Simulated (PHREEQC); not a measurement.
0.35 mol of Quartz (SiO2) reacts with 1 kg of water at 10 °C by the database's rate law, with 0.74 m² per mol, salt factor 1. Oxygen alone is held at its pressure in air (log pO2 = -0.68). No CO2 enters from the air. Precipitation was switched off in this run.

Base run: PHREEQC, ion-association model, phreeqc.dat. Each further column changes one thing. The table gives dissolved Si (mol/kgw).

| time (s) | base | surface area ten times larger | temperature from 10 to 25 °C |
|---|---|---|---|
| 300000 | 2.31e-10 | 2.31e-9 | 1.58e-9 |
| 754000 | 5.80e-10 | 5.80e-9 | 3.97e-9 |
| 1890000 | 1.45e-9 | 1.45e-8 | 9.95e-9 |
| 4750000 | 3.65e-9 | 3.65e-8 | 2.50e-8 |
| 1.89e7 | 1.45e-8 | 1.45e-7 | 9.94e-8 |
| 4.75e7 | 3.65e-8 | 3.64e-7 | 2.50e-7 |
| 1.19e8 | 9.14e-8 | 9.07e-7 | 6.24e-7 |
| 3.00e8 | 2.30e-7 | 2.26e-6 | 1.57e-6 |

Away from 25 °C the constants follow the database's enthalpies or fits; those with neither stay at their 25 °C values.
